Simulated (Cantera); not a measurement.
A perfectly stirred reactor is fed with 0.486 % C2H4, 0.396 % O2, 99.1 % N2, equivalence ratio 3.7, at 8.29 atm; it is held at 1473 K, and followed from long to short residence time.

Detailed kinetics in Cantera: GRI-Mech 3.0 (53 species, 325 reactions). GRI-Mech 3.0 was tuned for natural gas; its chemistry of ethylene as a main component is partial and can be far from experiment.

Q: Predict: x(C2H4) at τ = 12.0 s; x(O2) at τ = 12.0 s; x(CO2) at τ = 12.0 s; x(H2) at τ = 12.0 s; x(C2H2) at τ = 12.0 s; x(C2H4) at τ = 56.0 ms; x(O2) at τ = 56.0 ms; x(CO2) at τ = 56.0 ms; x(H2) at τ = 56.0 ms; x(C2H2) at τ = 56.0 ms.

A: 
| Property | Result |
|---|---|
| x(C2H4) at τ = 12.0 s | 3.44e-5 |
| x(O2) at τ = 12.0 s | 1.51e-5 |
| x(CO2) at τ = 12.0 s | 0.000849 |
| x(H2) at τ = 12.0 s | 0.00398 |
| x(C2H2) at τ = 12.0 s | 0.00214 |
| x(C2H4) at τ = 56.0 ms | 0.000238 |
| x(O2) at τ = 56.0 ms | 0.000288 |
| x(CO2) at τ = 56.0 ms | 0.000567 |
| x(H2) at τ = 56.0 ms | 0.00324 |
| x(C2H2) at τ = 56.0 ms | 0.00239 |
